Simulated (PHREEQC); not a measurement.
KOH is added in steps, without added water, to 1 kg of water holding 0.45 mol MgSO4 and 0.00061 mol H4SiO4, at 60 °C. The system is closed to CO2. No solid was allowed to form.

Base run: PHREEQC, Pitzer model, pitzer.dat. Each further column changes one thing. The table gives pH.

```
KOH added (mol)  base  diluted 100-fold with water
---------------  ----  ---------------------------
0                6.24                         6.51
0.00141          8.63                         9.92
0.00329          9.03                        10.31
0.0047           9.20                        10.48
0.00611          9.32                        10.60
0.00799          9.45                        10.73
0.0094           9.52                        10.81
```

In at least one series the solution becomes supersaturated in solids that the run did not let form, among them Brucite. In brines, pH and single-ion activities rest on the MacInnes convention. Away from 25 °C the constants follow the database's enthalpies or fits; those with neither stay at their 25 °C values.
